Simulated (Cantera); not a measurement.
Input: 1 mol TiN, 0.1 mol H2O, 29 mol H2, at 1625 K and 3.50 mbar.

These are equilibrium values from Cantera (NASA tables, ideal gas, pure condensed phases), not measurements of a reactor. Candidate condensed phases: H2O, Ti, TiN, TiO, TiO2, Ti2O3, Ti3O5, Ti4O7; 27 gas species. Mutual solubility and eutectic melting of coexisting phases are not modelled. TiN: taken at fixed stoichiometry. Rates play no part.

Base state: H2 0.998, H 0.00119, N2 0.00113, H2O 4.09e-5 (mole fractions); condensed: TiN(s) + Ti2O3(s).

Problem. What changes in the equilibrium state with this change: pressure from 3.50 mbar to 0.100 bar?

Solution. 
```csv
species,before,after
H2,0.998,0.999
N2,0.00113,0.00110
H,0.00119,0.000223
H2O,4.09e-5,0.000124
"TiN(s), mol",0.934,0.936
"Ti2O3(s), mol",0.0329,0.0321
```

Problem. What changes in the equilibrium state with this change: H2O from 0.1 to 18 mol?

Solution. 
```json
[
 {"species": "H2", "before": "0.998", "after": "0.652"},
 {"species": "H2O", "before": "4.09e-5", "after": "0.337"},
 {"species": "N2", "before": "0.00113", "after": "0.0105"},
 {"species": "OH", "before": "2.05e-9", "after": "2.09e-5"},
 {"species": "H", "before": "0.00119", "after": "0.000963"},
 {"species": "TiN(s), mol", "before": "0.934", "after": "0"},
 {"species": "Ti2O3(s), mol", "before": "0.0329", "after": "0"},
 {"species": "TiO2(rutile), mol", "before": "0", "after": "1.000"}
]
```

Problem. What changes in the equilibrium state with this change: temperature from 1625 K to 1723 K?

Solution. 
```csv
species,before,after
H2,0.998,0.995
H,0.00119,0.00308
N2,0.00113,0.00169
H2O,4.09e-5,5.07e-5
"TiN(s), mol",0.934,0.901
"Ti2O3(s), mol",0.0329,0
"TiO(s), mol",0,0.0985
```
TiN, TiO: taken at fixed stoichiometry. Condensed phases not in the tables: solid solutions among these carbides, nitrides and lower oxides.
